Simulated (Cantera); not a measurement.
An adiabatic, constant-volume homogeneous reactor starts with 5.99 % C2H4, 19.8 % O2, 74.3 % N2, at 1650 K and 630 Torr.

Model: GRI-Mech 3.0 (53 species, 325 reactions), integrated in Cantera. GRI-Mech 3.0 was tuned for natural gas; its chemistry of ethylene as a main component is partial and can be far from experiment.

Problem. Predict: time of steepest temperature rise; temperature at 0.500 s; equilibrium temperature; x(O2) at 0.500 s; x(O) at 0.500 s; x(NO) at 0.500 s; x(HCO) at 0.500 s.

Solution. 
```json
{
  "time_of_steepest_temperature_rise": "22.7 µs",
  "temperature at 0.500 s": "2974 K",
  "equilibrium_temperature": "2974 K",
  "x(O2) at 0.500 s": "0.0355 (gas-phase equilibrium 0.0355)",
  "x(O) at 0.500 s": "0.0154 (gas-phase equilibrium 0.0154)",
  "x(NO) at 0.500 s": "0.0178 (gas-phase equilibrium 0.0178)",
  "x(HCO) at 0.500 s": "1.08e-7 (gas-phase equilibrium 1.08e-7)"
}
```
